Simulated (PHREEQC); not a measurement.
A made-up water analysis in mg/kgw, 25 °C, pH 7.95: Na 1420; K 17.3; Ca 574; Mg 159; Cl 3690; S(6) as SO4 146; Alkalinity as HCO3 1.84; Br 123; Sr 34.1; Ba 2.75.

Valence states are taken as typed.

Computed with PHREEQC (Pitzer model, pitzer.dat).

**Question.** Give the saturation index SI = log(IAP/K) of Thenardite (Na2SO4), Kieserite (MgSO4:H2O), Celestite (SrSO4), Gypsum (CaSO4:2H2O), Sylvite (KCl), before anything precipitates. Which could form?

**Answer.** Thenardite -5.82; Kieserite -5.83; Celestite -0.68; Gypsum -1.18; Sylvite -5.48. All of them are undersaturated. (pH 7.95.)
